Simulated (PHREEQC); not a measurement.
# Brackish or sea water: an equilibrium model

Model water analysis in mg/kgw, 25 °C, pH 7.1, pe 10.5:

```tsv
constituent	mg/kgw
Na	2150
K	84.3
Ca	302
Mg	256
Cl	4280
S(6) as SO4	496
Alkalinity as HCO3	0.152
Cd	44.4
```

Valence states are taken as typed.

All values are PHREEQC results (ion-association model, phreeqc.dat), not measurements.

Question: Give the saturation index SI = log(IAP/K) of Halite (NaCl), Cd(OH)2 (Cd(OH)2), before anything precipitates. Which could form?

Answer: Halite -3.77; Cd(OH)2 -4.11. All of them are undersaturated. (pH 7.10.)
